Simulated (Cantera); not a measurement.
Cantera run:

```python
import numpy as np
import cantera as ct

gas_names = """
    C CH CH2 CH3 CH4 C2 C2H C2H2,acetylene C2H2,vinylidene C2H3,vinyl C2H4 C2H5 C2H6 C3 C3H3,propargyl
    C3H4,allene C3H4,propyne C3H4,cyclo- C3H5,allyl C3H6,propylene C3H6,cyclo- C3H7,n-propyl
    C3H7,i-propyl C3H8 C4 C4H2 C4H4,1,3-cyclo- C4H6,butadiene C4H6,2-butyne C4H6,cyclo- C4H8,1-butene
    C4H8,cis2-buten C4H8,tr2-butene C4H8,isobutene C4H8,cyclo- C4H9,n-butyl C4H9,i-butyl C4H9,s-butyl
    C4H9,t-butyl C4H10,isobutane C4H10,n-butane C5 C5H6,1,3cyclo- C5H8,cyclo- C5H10,1-pentene
    C5H10,cyclo- C5H11,pentyl C5H11,t-pentyl C5H12,n-pentane C5H12,i-pentane CH3C(CH3)2CH3 C6H2
    C6H5,phenyl C6H6 C6H10,cyclo- C6H12,1-hexene C6H12,cyclo- C6H13,n-hexyl C7H7,benzyl C7H8
    C7H14,1-heptene C7H15,n-heptyl C7H16,n-heptane C8H8,styrene C8H10,ethylbenz C8H16,1-octene
    C8H17,n-octyl C8H18,isooctane C8H18,n-octane C9H19,n-nonyl C10H8,naphthale C10H21,n-decyl
    C12H9,o-bipheny C12H10,bipheny H H2 Si SiC SiC2 SiC4H12 SiH SiH2 SiH3 SiH4 Si2 Si2C Si3
""".split()
cond_names = """
    C(gr) C6H6(L) C7H8(L) C8H18(L),n-octa Si(cr) Si(L) SiC(b)
""".split()


def load(file, names, dense=False):
    # The tables refer to 1 bar. Condensed volumes are neglected.
    table = {s.name: s for s in ct.Species.list_from_file(file)}
    out = []
    for n in names:
        d = dict(table[n].input_data)
        d["thermo"] = dict(d["thermo"], **{"reference-pressure": 1e5})
        if dense:
            d["equation-of-state"] = {"model": "constant-volume", "density": "1e6 g/cm^3"}
        out.append(ct.Species.from_dict(d))
    return out


gas = ct.Solution(thermo="ideal-gas", species=load("nasa_gas.yaml", gas_names))
cond = {s.name: ct.Solution(thermo="fixed-stoichiometry", species=[s], name=s.name)
        for s in load("nasa_condensed.yaml", cond_names, dense=True)}
atoms = {
    'CH3SiH3': {'C': 1, 'H': 6, 'Si': 1},
    'H2': {'H': 2},
}
top_T = {'C(gr)': 4500, 'SiC(b)': 3050}  # K; cautious upper limits of use, not melting points


def equilibrate(T, P, feed):
    n = {}
    for name, mol in feed.items():
        for a, k in atoms[name].items():
            n[a] = n.get(a, 0.0) + k * mol
    gas.TPX = T, P, n
    mass = sum(n.values()) * gas.mean_molecular_weight
    gas.equilibrate("TP")
    valid = [c for c in cond.values() if c.min_temp <= T <= top_T.get(c.name, c.max_temp)]
    mix = ct.Mixture([(gas, mass / gas.mean_molecular_weight)] + [(c, 0.0) for c in valid])
    mix.T, mix.P = T, P
    mix.equilibrate("TP", solver="vcs", rtol=1e-11, max_steps=5000)
    return mix


results = []
feed = {'CH3SiH3': 1, 'H2': 28}  # mol
for P in [100, 240, 560, 1300, 3200, 7500, 18000, 42000, 100000]:
    for T in [1373, 1473, 1573, 1673, 1773, 1873, 1973, 2073, 2173]:
        mix = equilibrate(T, P, feed)
        results.append((T, P, feed, dict(zip(mix.species_names, mix.species_moles))))

for T, P, feed, n in results:
    print(f"{T:7g} {P:10.4g}  " + (" + ".join(c for c in cond_names if n.get(c, 0) > 1e-12) or "gas only"))
```

Output:

```
   1373        100  SiC(b)
   1473        100  SiC(b)
   1573        100  SiC(b)
   1673        100  SiC(b)
   1773        100  SiC(b)
   1873        100  SiC(b)
   1973        100  C(gr) + SiC(b)
   2073        100  C(gr) + SiC(b)
   2173        100  C(gr)
   1373        240  SiC(b)
   1473        240  SiC(b)
   1573        240  SiC(b)
   1673        240  SiC(b)
   1773        240  SiC(b)
   1873        240  SiC(b)
   1973        240  SiC(b)
   2073        240  C(gr) + SiC(b)
   2173        240  C(gr) + SiC(b)
   1373        560  SiC(b)
   1473        560  SiC(b)
   1573        560  SiC(b)
   1673        560  SiC(b)
   1773        560  SiC(b)
   1873        560  SiC(b)
   1973        560  SiC(b)
   2073        560  SiC(b)
   2173        560  C(gr) + SiC(b)
   1373       1300  SiC(b)
   1473       1300  SiC(b)
   1573       1300  SiC(b)
   1673       1300  SiC(b)
   1773       1300  SiC(b)
   1873       1300  SiC(b)
   1973       1300  SiC(b)
   2073       1300  SiC(b)
   2173       1300  SiC(b)
   1373       3200  Si(cr) + SiC(b)
   1473       3200  SiC(b)
   1573       3200  SiC(b)
   1673       3200  SiC(b)
   1773       3200  SiC(b)
   1873       3200  SiC(b)
   1973       3200  SiC(b)
   2073       3200  SiC(b)
   2173       3200  SiC(b)
   1373       7500  Si(cr) + SiC(b)
   1473       7500  Si(cr) + SiC(b)
   1573       7500  SiC(b)
   1673       7500  SiC(b)
   1773       7500  SiC(b)
   1873       7500  SiC(b)
   1973       7500  SiC(b)
   2073       7500  SiC(b)
   2173       7500  SiC(b)
   1373    1.8e+04  Si(cr) + SiC(b)
   1473    1.8e+04  Si(cr) + SiC(b)
   1573    1.8e+04  SiC(b)
   1673    1.8e+04  SiC(b)
   1773    1.8e+04  SiC(b)
   1873    1.8e+04  SiC(b)
   1973    1.8e+04  SiC(b)
   2073    1.8e+04  SiC(b)
   2173    1.8e+04  SiC(b)
   1373    4.2e+04  Si(cr) + SiC(b)
   1473    4.2e+04  Si(cr) + SiC(b)
   1573    4.2e+04  Si(cr) + SiC(b)
   1673    4.2e+04  SiC(b)
   1773    4.2e+04  SiC(b)
   1873    4.2e+04  SiC(b)
   1973    4.2e+04  SiC(b)
   2073    4.2e+04  SiC(b)
   2173    4.2e+04  SiC(b)
   1373      1e+05  Si(cr) + SiC(b)
   1473      1e+05  Si(cr) + SiC(b)
   1573      1e+05  Si(cr) + SiC(b)
   1673      1e+05  Si(cr) + SiC(b)
   1773      1e+05  SiC(b)
   1873      1e+05  SiC(b)
   1973      1e+05  SiC(b)
   2073      1e+05  SiC(b)
   2173      1e+05  SiC(b)
```

Cantera equilibrium calculation (NASA polynomials, part measured and part estimated; ideal gas, pure solids and liquids). The feed counts by its element totals alone. Mutual solubility and eutectic melting of coexisting phases are not modelled.
